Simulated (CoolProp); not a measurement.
The fluid at 298.15 K and 0.0236 MPa is throttled through a valve to 0.0164 MPa with no heat exchange. The same conditions are run with several fluids, on thermodynamics alone (safety and materials aside).

Model: reference Helmholtz-energy equation of state of each fluid (acetone: Lemmon 2006; methane: Setzmann 1991; R1224YDZ: Akasaka 2023; R123: Younglove 1994; cis-2-butene: Lemmon 2005), in CoolProp.

```
fluid         temperature change (K)  final density (kg/m³)
------------  ----------------------  ---------------------
acetone                          ___                  0.391
methane                         -0.0                    ___
R1224YDZ                        -0.3                  0.990
R123                            -0.3                   1.02
cis-2-butene                     ___                    ___
```

Task: Complete the blanks.

Result: 
- acetone, temperature change (K): -1.0
- methane, final density (kg/m³): 0.106
- cis-2-butene, temperature change (K): -0.2
- cis-2-butene, final density (kg/m³): 0.373
